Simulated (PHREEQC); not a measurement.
1.5 g of hydrous ferric oxide (600 m²/g; 0.2 weak and 0.005 strong sites per Fe, Dzombak-Morel constants, diffuse double layer) in 1 kg of water with 0.1 mol/kgw of an inert sodium salt and 0.016 mmol/kgw CdCl2 and 0.12 mmol/kgw MgCl2, at 25 °C; the pH is set by adding NaOH or the inert anion's acid. O2 is buffered at 0.21 atm. No CO2 enters from the air. No solid was allowed to form.

Base run: PHREEQC, ion-association model, wateq4f.dat. Each further column changes one thing. The table gives Mg sorbed (%).

```csv
pH,base,no electrostatic term (-no_edl),background salt from 0.1 to 0.01 mol/kgw,oxide from 1.5 to 7.5 g/kgw
4,0.0,0.0,0.0,0.0
4.38,0.0,0.0,0.0,0.0
4.75,0.0,0.0,0.0,0.0
5.5,0.0,0.0,0.0,0.0
5.88,0.0,0.1,0.0,0.2
6.25,0.2,0.5,0.2,0.8
6.62,0.7,2.5,0.8,3.4
7.38,13.4,30.7,17.3,44.1
7.75,41.0,57.3,50.4,78.5
8.12,75.5,77.2,83.2,94.5
8.5,93.6,88.0,96.3,98.8
9.25,99.7,95.0,99.9,99.9
9.62,99.9,95.9,100.0,100.0
10,100.0,96.2,100.0,100.0
```
